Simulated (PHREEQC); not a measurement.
Part of a PHREEQC output (ion-association model, wateq4f.dat) (species under 1e-09 mol/kgw left out):

```
Initial solution 1.

-----------------------------Solution composition------------------------------

	Elements           Molality       Moles

	Cl                6.604e-01   6.604e-01
	Fe(3)             2.200e-01   2.200e-01
	Na                1.970e-02   1.970e-02
	S(6)              1.280e-02   1.280e-02

----------------------------Description of solution----------------------------

                                       pH  =   1.862      Charge balance
                                       pe  =   4.000
                        Activity of water  =   0.988
                 Ionic strength (mol/kgw)  =   7.181e-01
                       Mass of water (kg)  =   1.000e+00
                 Total alkalinity (eq/kg)  =  -4.463e-01
                       Temperature (°C)  =  20.00
                  Electrical balance (eq)  =  -4.169e-11
 Percent error, 100*(Cat-|An|)/(Cat+|An|)  =  -0.00
                               Iterations  =  11
                                  Total H  = 1.110450e+02
                                  Total O  = 5.557053e+01

----------------------------Distribution of species----------------------------

                                               Log       Log       Log    mole V
   Species          Molality    Activity  Molality  Activity     Gamma  cm³/mol

   H+              1.824e-02   1.375e-02    -1.739    -1.862    -0.122      0.00
   H2O             5.551e+01   9.879e-01     1.744    -0.005     0.000     18.05
Cl            6.604e-01
   Cl-             4.573e-01   2.842e-01    -0.340    -0.546    -0.207     (0)
   FeCl+2          1.142e-01   2.187e-02    -0.942    -1.660    -0.718     (0)
   FeCl2+          4.330e-02   3.262e-02    -1.363    -1.486    -0.123     (0)
   FeCl3           7.858e-04   9.270e-04    -3.105    -3.033     0.072     (0)
Fe(3)         2.200e-01
   FeCl+2          1.142e-01   2.187e-02    -0.942    -1.660    -0.718     (0)
   FeCl2+          4.330e-02   3.262e-02    -1.363    -1.486    -0.123     (0)
   Fe+3            3.790e-02   2.994e-03    -1.421    -2.524    -1.102     (0)
   FeSO4+          1.020e-02   6.748e-03    -1.991    -2.171    -0.179     (0)
   FeOH+2          5.374e-03   1.029e-03    -2.270    -2.987    -0.718     (0)
   Fe2(OH)2+4      3.273e-03   3.519e-05    -2.485    -4.454    -1.969     (0)
   FeCl3           7.858e-04   9.270e-04    -3.105    -3.033     0.072     (0)
   FeHSO4+2        7.763e-04   2.500e-04    -3.110    -3.602    -0.492     (0)
   Fe3(OH)4+5      2.825e-04   2.373e-07    -3.549    -6.625    -3.076     (0)
   Fe(SO4)2-       4.419e-05   3.329e-05    -4.355    -4.478    -0.123     (0)
   Fe(OH)2+        2.996e-05   2.019e-05    -4.523    -4.695    -0.171     (0)
Na            1.970e-02
   Na+             1.968e-02   1.396e-02    -1.706    -1.855    -0.149     (0)
   NaSO4-          2.312e-05   1.558e-05    -4.636    -4.807    -0.171     (0)
S(6)          1.280e-02
   FeSO4+          1.020e-02   6.748e-03    -1.991    -2.171    -0.179     (0)
   SO4-2           1.283e-03   2.300e-04    -2.892    -3.638    -0.746     (0)
   FeHSO4+2        7.763e-04   2.500e-04    -3.110    -3.602    -0.492     (0)
   HSO4-           4.286e-04   2.764e-04    -3.368    -3.558    -0.191     (0)
   Fe(SO4)2-       4.419e-05   3.329e-05    -4.355    -4.478    -0.123     (0)
   NaSO4-          2.312e-05   1.558e-05    -4.636    -4.807    -0.171     (0)

------------------------------Saturation indices-------------------------------

  Phase               SI** log IAP   log K(293 K,   1 atm)

  Fe(OH)2.7Cl.3     5.36      2.32   -3.04  Fe(OH)2.7Cl0.3
  Fe(OH)3(a)       -1.85      3.05    4.89  Fe(OH)3
  Goethite          3.87      3.05   -0.82  FeOOH
  H2(g)           -11.72    -14.85   -3.13  H2
  H2O(g)           -1.65     -0.01    1.64  H2O
  Halite           -3.97     -2.40    1.57  NaCl
  Hematite          9.73      6.11   -3.62  Fe2O3
  Jarosite-Na      -0.74     -5.57   -4.83  NaFe3(SO4)2(OH)6
  JarositeH        -0.88     -5.58   -4.70  (H3O)Fe3(SO4)2(OH)6
  Maghemite        -0.28      6.11    6.39  Fe2O3
  Mirabilite       -6.05     -7.40   -1.35  Na2SO4:10H2O
  O2(g)           -61.48    -64.33   -2.85  O2
  Thenardite       -7.18     -7.35   -0.17  Na2SO4

**For a gas, SI = log10(fugacity). Fugacity = pressure * phi / 1 atm.
  For ideal gases, phi = 1.
```

Q: What share of the Cl does its main species hold, and what mean charge does dissolved Cl carry?

A: Cl- holds 69 % of the Cl; over all its species the charge per Cl is -0.28.

No solid was allowed to form. Examples of supersaturated solids here: Hematite (slow to form), Goethite (slow to form). Others may be too. The ionic strength is past about 0.7 mol/kgw, beyond the range of this activity model, so the values are rough. Rows of some solids may be left out of the saturation table. The pe isn't typed and stays at its default of 4, so the indices of metals, sulfur and redox gases mean little.
